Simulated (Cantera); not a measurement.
Input (Python, Cantera):

```python
import numpy as np
import cantera as ct

gas = ct.Solution("gri30.yaml")
gas.TPX = 1500, 110000, {'C2H4': 1, 'O2': 1.67, 'N2': 6.27}
reactor = ct.IdealGasConstPressureReactor(gas, energy="on", clone=False)
net = ct.ReactorNet([reactor])
net.rtol, net.atol = 1e-08, 1e-16
show = ['C2H4', 'O2', 'NO', 'CH2', 'H2O']
times = np.geomspace(1e-06, 2, 13)

steps = ct.SolutionArray(gas, extra=["t"])
rows = []
print(f"{'t/s':>10s}{'T/K':>9s}{'P/Pa':>11s}" + "".join(f"{s:>11s}" for s in show))
for t in times:
    while net.time < t:
        t_next = net.step()
        steps.append(gas.state, t=t_next)
    rows.append([np.interp(t, steps.t, y) for y in (steps.T, steps.P, *steps(*show).X.T)])
    print(f"{t:10.3e}{rows[-1][0]:9.1f}{rows[-1][1]:11.4g}" + "".join(f"{x:11.3e}" for x in rows[-1][2:]))
rate = np.gradient(steps.T, steps.t)
print("integrator steps:", len(steps.t))
if steps.T.max() > steps.T[0] + 200:
    print(f"time of steepest temperature rise: {steps.t[rate.argmax()]:.4e} s")
gas.TPX = 1500, 110000, {'C2H4': 1, 'O2': 1.67, 'N2': 6.27}
gas.equilibrate("HP")
print(f"equilibrium (HP): T = {gas.T:.1f} K  " + "  ".join(f"{s} {gas[s].X[0]:.3e}" for s in show))
```

Output:

```
       t/s      T/K       P/Pa       C2H4         O2         NO        CH2        H2O
 1.000e-06   1500.0    1.1e+05  1.119e-01  1.868e-01  2.713e-18  2.119e-14  6.417e-10
 3.350e-06   1500.0    1.1e+05  1.119e-01  1.868e-01  6.202e-17  4.764e-13  1.722e-08
 1.122e-05   1500.0    1.1e+05  1.118e-01  1.868e-01  1.142e-14  1.648e-10  3.104e-06
 3.761e-05   2852.4    1.1e+05  9.019e-08  7.481e-04  2.472e-04  2.409e-05  9.701e-02
 1.260e-04   2841.9    1.1e+05  5.954e-19  4.573e-04  5.644e-04  5.010e-12  9.329e-02
 4.221e-04   2817.5    1.1e+05  3.211e-19  5.491e-04  8.493e-04  3.622e-12  9.192e-02
 1.414e-03   2809.9    1.1e+05  2.943e-19  5.520e-04  1.420e-03  3.418e-12  9.141e-02
 4.738e-03   2808.7    1.1e+05  2.977e-19  5.449e-04  1.656e-03  3.419e-12  9.130e-02
 1.587e-02   2808.7    1.1e+05  2.978e-19  5.448e-04  1.659e-03  3.419e-12  9.130e-02
 5.318e-02   2808.7    1.1e+05  2.978e-19  5.448e-04  1.659e-03  3.419e-12  9.130e-02
 1.782e-01   2808.7    1.1e+05  2.978e-19  5.448e-04  1.659e-03  3.419e-12  9.130e-02
 5.970e-01   2808.7    1.1e+05  2.978e-19  5.448e-04  1.659e-03  3.419e-12  9.130e-02
 2.000e+00   2808.7    1.1e+05  2.978e-19  5.448e-04  1.659e-03  3.419e-12  9.130e-02
integrator steps: 1559
time of steepest temperature rise: 2.9108e-05 s
equilibrium (HP): T = 2808.7 K  C2H4 3.155e-19  O2 5.448e-04  NO 1.659e-03  CH2 3.550e-12  H2O 9.130e-02
```

Detailed kinetics in Cantera: GRI-Mech 3.0 (53 species, 325 reactions). GRI-Mech 3.0 was tuned for natural gas; its chemistry of ethylene as a main component is partial and can be far from experiment.
